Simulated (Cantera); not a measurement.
Standard-state values (1 bar) from the NASA 1993 polynomials, evaluated with Cantera. Values are per mole of reaction as written; species without (g) are pure solids or liquids, kept so even where they would boil at 1 bar.

Cr₂O₃ + N(g) → CrN + CrO₃(g), with ΔH° = 252.2 kJ and ΔS° = 70.1 J/K at 300 K.

Question: How far is the shortcut ΔG° ≈ ΔH°(300 K) − T·ΔS°(300 K) from the full temperature-dependent value at 1498, 1548, 1598, 1648, 1698, 1748, 1798, 1848 K?

Answer: 
```json
[
 {"T (K)": "1498", "shortcut (kJ)": "147.2", "full (kJ)": "172.1", "difference (kJ)": "-24.9", "difference in log10 K": "0.87"},
 {"T (K)": "1548", "shortcut (kJ)": "143.7", "full (kJ)": "170.1", "difference (kJ)": "-26.4", "difference in log10 K": "0.89"},
 {"T (K)": "1598", "shortcut (kJ)": "140.2", "full (kJ)": "168.2", "difference (kJ)": "-28.0", "difference in log10 K": "0.92"},
 {"T (K)": "1648", "shortcut (kJ)": "136.7", "full (kJ)": "166.3", "difference (kJ)": "-29.6", "difference in log10 K": "0.94"},
 {"T (K)": "1698", "shortcut (kJ)": "133.2", "full (kJ)": "164.4", "difference (kJ)": "-31.2", "difference in log10 K": "0.96"},
 {"T (K)": "1748", "shortcut (kJ)": "129.7", "full (kJ)": "162.5", "difference (kJ)": "-32.9", "difference in log10 K": "0.98"},
 {"T (K)": "1798", "shortcut (kJ)": "126.2", "full (kJ)": "160.7", "difference (kJ)": "-34.6", "difference in log10 K": "1.00"},
 {"T (K)": "1848", "shortcut (kJ)": "122.6", "full (kJ)": "158.9", "difference (kJ)": "-36.2", "difference in log10 K": "1.02"}
]
```
The shortcut ignores the heat-capacity change of the reaction.
